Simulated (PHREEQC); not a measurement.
A made-up water analysis in mg/L, 25 °C, pH 8.49, pe 0.7:

| constituent | mg/L |
|---|---|
| Na | 14.3 |
| K | 1.3 |
| Ca | 6.02 |
| Mg | 5.81 |
| Cl | 9.74 |
| S(6) as SO4 | 2.09 |
| Alkalinity as HCO3 | 67.4 |
| Si as SiO2 | 0.0475 |
| N(-3) as NH4 | 0.0978 |

Valence states are taken as typed.

The numbers come from PHREEQC with the ion-association model, phreeqc.dat.

Q: Give the saturation index SI = log(IAP/K) of SiO2(a) (SiO2), Gypsum (CaSO4:2H2O), before anything precipitates. Which could form?

A: SiO2(a) -3.41; Gypsum -4.11. All of them are undersaturated. (pH 8.49.)

A positive SI says that a solid can form, not how fast.
